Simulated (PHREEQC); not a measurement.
Dissolve 0.016 mol NaAsO2 and 0.032 mol ZnSO4 per kg of water at 25 °C. Closed to the air; pH follows from the charge balance.

Model: ion-association model, wateq4f.dat, run in PHREEQC.

```
quantity                  before   after
------------------------  ------  ------
pH                          8.44    7.82
ionic strength (mol/kgw)  0.0772  0.0723
```

Q: Which change was made?
A. ZnSO4 left out
B. ZnSO4 replaced by Na2SO4 at the same molality
C. NaAsO2 left out
D. NaAsO2 from 0.016 to 0.0016 mol/kgw
E. NaAsO2 replaced by NaBr at the same molality

A: D, NaAsO2 from 0.016 to 0.0016 mol/kgw

No solid was allowed to form. Some of these states are supersaturated (in Zn(OH)2-e, Zn4(OH)6SO4, for instance).
